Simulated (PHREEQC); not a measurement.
Part of a PHREEQC output (ion-association model, phreeqc.dat) (species under 1e-09 mol/kgw left out):

```
Initial solution 1.

-----------------------------Solution composition------------------------------

	Elements           Molality       Moles

	Cl                1.060e-03   1.060e-03
	Mg                2.300e-01   2.300e-01
	Mn(2)             5.300e-04   5.300e-04
	N(5)              4.600e-01   4.600e-01
	Na                1.440e-03   1.440e-03
	S(6)              7.200e-04   7.200e-04

----------------------------Description of solution----------------------------

                                       pH  =   6.694      Charge balance
                                       pe  =   4.000
    Specific Conductance (µS/cm,   5°C)  = 19895
                        Density (g/cm³)  =   1.02586
                               Volume (L)  =   1.00821
                        Activity of water  =   0.988
                 Ionic strength (mol/kgw)  =   6.919e-01
                       Mass of water (kg)  =   1.000e+00
                 Total alkalinity (eq/kg)  =  -9.657e-17
                       Temperature (°C)  =   5.00
                  Electrical balance (eq)  =  -2.034e-13
 Percent error, 100*(Cat-|An|)/(Cat+|An|)  =  -0.00
                               Iterations  =   5
                                  Total H  = 1.110124e+02
                                  Total O  = 5.688910e+01

----------------------------Distribution of species----------------------------

                                               Log       Log       Log    mole V
   Species          Molality    Activity  Molality  Activity     Gamma  cm³/mol

   H+              2.664e-07   2.023e-07    -6.574    -6.694    -0.120      0.00
   OH-             1.481e-08   9.107e-09    -7.830    -8.041    -0.211     -4.13
   H2O             5.551e+01   9.882e-01     1.744    -0.005     0.000     18.02
Cl            1.060e-03
   Cl-             1.060e-03   6.753e-04    -2.975    -3.171    -0.196     17.64
   MnCl+           4.836e-07   3.234e-07    -6.316    -6.490    -0.175    -10.40
Mg            2.300e-01
   Mg+2            2.296e-01   6.895e-02    -0.639    -1.161    -0.522    -19.83
   MgSO4           4.302e-04   5.045e-04    -3.366    -3.297     0.069      4.78
   MgOH+           2.487e-07   1.765e-07    -6.604    -6.753    -0.149     (0)
Mn(2)         5.300e-04
   Mn+2            4.977e-04   1.176e-04    -3.303    -3.930    -0.627    -17.13
   Mn(NO3)2        3.116e-05   3.654e-05    -4.506    -4.437     0.069     48.27
   MnSO4           6.421e-07   7.530e-07    -6.192    -6.123     0.069     34.89
   MnCl+           4.836e-07   3.234e-07    -6.316    -6.490    -0.175    -10.40
   MnOH+           3.846e-09   2.572e-09    -8.415    -8.590    -0.175     (0)
N(5)          4.600e-01
   NO3-            4.599e-01   2.728e-01    -0.337    -0.564    -0.227     27.63
   Mn(NO3)2        3.116e-05   3.654e-05    -4.506    -4.437     0.069     48.27
Na            1.440e-03
   Na+             1.440e-03   1.046e-03    -2.842    -2.980    -0.139     -1.75
   NaSO4-          3.645e-07   2.482e-07    -6.438    -6.605    -0.167     20.92
S(6)          7.200e-04
   MgSO4           4.302e-04   5.045e-04    -3.366    -3.297     0.069      4.78
   SO4-2           2.888e-04   5.422e-05    -3.539    -4.266    -0.726     12.79
   MnSO4           6.421e-07   7.530e-07    -6.192    -6.123     0.069     34.89
   NaSO4-          3.645e-07   2.482e-07    -6.438    -6.605    -0.167     20.92

------------------------------Saturation indices-------------------------------

  Phase               SI** log IAP   log K(278 K,   1 atm)

  H2(g)           -21.41    -24.45   -3.03  H2
  H2O(g)           -2.06     -0.01    2.06  H2O
  Halite           -7.70     -6.15    1.55  NaCl
  Hausmannite     -16.59     49.74   66.33  Mn3O4
  Manganite        -5.20     20.14   25.34  MnOOH
  O2(g)           -47.70    -50.42   -2.71  O2
  Pyrochroite      -5.75      9.45   15.20  Mn(OH)2
  Pyrolusite      -13.98     30.83   44.81  MnO2:H2O

**For a gas, SI = log10(fugacity). Fugacity = pressure * phi / 1 atm.
  For ideal gases, phi = 1.
```

Problem. What share of the S does its main species hold, and what mean charge does dissolved S carry?

Solution. MgSO4 holds 60 % of the S; over all its species the charge per S is -0.80.

This is a speciation only: nothing precipitates in the calculation. Constants without temperature data keep their 25 °C values here. Rows of some solids may be left out of the saturation table. The pe isn't typed and stays at its default of 4, so the indices of metals, sulfur and redox gases mean little. Solids whose constants lack an enthalpy keep their 25 °C log K in the table.
